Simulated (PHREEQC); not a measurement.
Consider water at 20 °C with 0.8 mol MgSO4 and 0.00485 mol H3BO3 per kg of water. Closed to the air; pH follows from the charge balance.

Model: Pitzer model, pitzer.dat, run in PHREEQC.

Question: Give the saturation index SI = log(IAP/K) of Kieserite (MgSO4:H2O), Boric_acid,s (B(OH)3), Hexahydrite (MgSO4:6H2O), Epsomite (MgSO4:7H2O), before anything precipitates. Which could form?

Answer: Kieserite -2.42; Boric_acid,s -2.27; Hexahydrite -1.09; Epsomite -0.76. All of them are undersaturated. (pH 5.59.)

In brines, pH and single-ion activities rest on the MacInnes convention.

A positive SI says that a solid can form, not how fast.
